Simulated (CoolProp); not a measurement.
A single-stage vapour-compression cycle with the fluid: evaporating at 222.15 K (dew point), condensing at 272.15 K (bubble point), superheat 10 K, subcooling 0 K, compressor efficiency 0.85, no pressure losses. The same conditions are run with several fluids, on thermodynamics alone (safety and materials aside).

The numbers come from the reference Helmholtz-energy equation of state of each fluid (R1234yf: Lemmon 2022; R22: Kamei 1995; fluoroethane (R161): Wu 2012; C3F8 (R218): Lemmon 2006; hydrogen sulfide: Lemmon 2006; R142b: Lemmon 2006) in CoolProp.

| fluid | cooling COP | pressure ratio | discharge temperature (K) | refrigerating effect (kJ/kg) | volumetric capacity (kJ/m³) |
|---|---|---|---|---|---|
| R1234yf | (withheld) | 8.66 | 293.3 | 138 | 293 |
| R22 | (withheld) | 7.87 | (withheld) | 190 | 533 |
| fluoroethane (R161) | 3.08 | (withheld) | (withheld) | 349 | 463 |
| C3F8 (R218) | 2.67 | 7.91 | 274.0 | 66.8 | (withheld) |
| hydrogen sulfide | 2.95 | 6.31 | (withheld) | 444 | 1280 |
| R142b | 3.15 | 11.0 | 312.9 | 192 | 128 |

Question: What belongs in the gaps?

Answer: 
- R1234yf, cooling COP: 3.01
- R22, cooling COP: 3.06
- R22, discharge temperature (K): 336.0
- fluoroethane (R161), pressure ratio: 8.08
- fluoroethane (R161), discharge temperature (K): 332.5
- C3F8 (R218), volumetric capacity (kJ/m³): 340
- hydrogen sulfide, discharge temperature (K): 386.8
